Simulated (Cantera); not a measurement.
Input: 1 mol Ti(OiPr)4, 0.33 mol C3H8, 7.1 mol H2, 0.51 mol N2, held at 0.710 bar.

Equilibrium computed with Cantera from the NASA thermochemical tables; the gas is ideal and each condensed phase is pure. Candidate condensed phases: C, C6H6, C7H8, C8H18, H2O, Ti, TiC, TiN, TiO, TiO2, Ti2O3, Ti3O5, Ti4O7; 139 gas species. The feed counts by its element totals alone. Mutual solubility and eutectic melting of coexisting phases are not modelled. TiN, TiC: taken at fixed stoichiometry. Condensed phases not in the tables: Magnéli phases beyond Ti4O7, solid solutions among these carbides, nitrides and lower oxides. The numbers say what is thermodynamically allowed, not how fast it happens.

x: gas mole fraction; n: condensed amount in mol.

```tsv
T (°C)	x H2	x CO	x CH4	x N2	x H2O	n C(graphite)	n TiO2(rutile)	n Ti4O7(s)	n Ti3O5(s)	n TiN(s)	n TiC(s)
802	0.872	0.0757	0.0244	0.0211	___	10.6	1.00	0	0	0	0
877	0.885	0.0788	0.0130	0.0208	___	10.7	1.00	0	0	0	0
952	0.882	0.0889	0.00726	0.0204	___	10.6	0	0.250	0	0	0
1027	0.883	0.0922	0.00435	0.0203	___	10.6	0	0.00442	0.327	0	0
1102	0.872	0.112	0.00268	0.0137	___	10.1	0	0	0.227	0.318	0
1177	0.842	0.151	0.00166	0.00499	___	8.70	0	0	0	0.754	0.246
1252	0.833	0.149	0.00112	0.0167	___	8.08	0	0	0	0.121	0.879
1327	0.831	0.149	0.000801	0.0188	___	7.96	0	0	0	0	1.00
1402	0.831	0.149	0.000591	0.0187	___	7.96	0	0	0	0	1.00
1477	0.831	0.149	0.000448	0.0186	___	7.96	0	0	0	0	1.00
1552	0.831	0.149	0.000348	0.0185	___	7.95	0	0	0	0	1.00
```

**Question.** Fill in the missing entries.

**Answer.** 
- 802, x H2O: 0.00592
- 877, x H2O: 0.00232
- 952, x H2O: 0.00109
- 1027, x H2O: 0.000527
- 1102, x H2O: 0.000318
- 1177, x H2O: 0.000225
- 1252, x H2O: 0.000127
- 1327, x H2O: 7.67e-5
- 1402, x H2O: 4.88e-5
- 1477, x H2O: 3.23e-5
- 1552, x H2O: 2.21e-5
